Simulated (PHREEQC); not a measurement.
Consider water at 3.6 °C with 15 mmol/kgw HF, 0.43 mmol/kgw NH4F and 0.098 mmol/kgw H3PO4. It is in equilibrium with CO2 at log p = -2 (atm). Otherwise closed; pH follows from the charge balance.

Equilibrium calculation in PHREEQC: ion-association model, phreeqc.dat.

```
quantity                    before    after
------------------------  --------  -------
pH                            2.49     2.66
ionic strength (mol/kgw)   0.00386  0.00251
HF (mol/kgw)                0.0115  0.00521
F- (mol/kgw)               0.00366  0.00243
HF2- (mol/kgw)            0.000129  3.87e-5
HCO3- (mol/kgw)            6.54e-8  9.59e-8
```

Problem. What was changed between the two runs?
A. diluted 2-fold with water
B. 0.00079 mol/kgw K3PO4 added
C. temperature from 3.6 to 85 °C
D. H3PO4 from 9.8e-05 to 0.000108 mol/kgw
E. H3PO4 left out

Solution. A, diluted 2-fold with water

This is a speciation only: nothing precipitates in the calculation. Away from 25 °C the constants follow the database's enthalpies or fits; those with neither stay at their 25 °C values.
